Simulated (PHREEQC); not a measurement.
Synthetic water in mg/L, 20 °C, pH 6.96, pe 10.7:

```csv
constituent,mg/L
Na,3.22
K,4.25
Ca,50.2
Mg,9.04
Cl,66.9
S(6) as SO4,3.3
Alkalinity as HCO3,90.6
B,0.0288
O(0) (dissolved oxygen),0.214
Ba,2.75
N(5) as NO3,1.82
```

Valence states are taken as typed.

All values are PHREEQC results (ion-association model, phreeqc.dat), not measurements.

This is a speciation only: nothing precipitates in the calculation.

Q: Order these S species by the share of S that they hold, largest first: BaSO4, SO4-2, CaSO4, MgSO4.

A: SO4-2 (86 %), CaSO4 (10.0 %), MgSO4 (3.6 %), BaSO4 (0.46 %)

Q: Order these C species by the share of C that they hold, largest first: HCO3-, CO2, MgHCO3+, CaHCO3+.

A: HCO3- (79 %), CO2 (19 %), CaHCO3+ (0.85 %), MgHCO3+ (0.25 %)

The pH is 6.96 and the ionic strength 0.00512 mol/kgw. Saturation is exceeded, for instance for Barite; the values hold only as long as no solid forms.
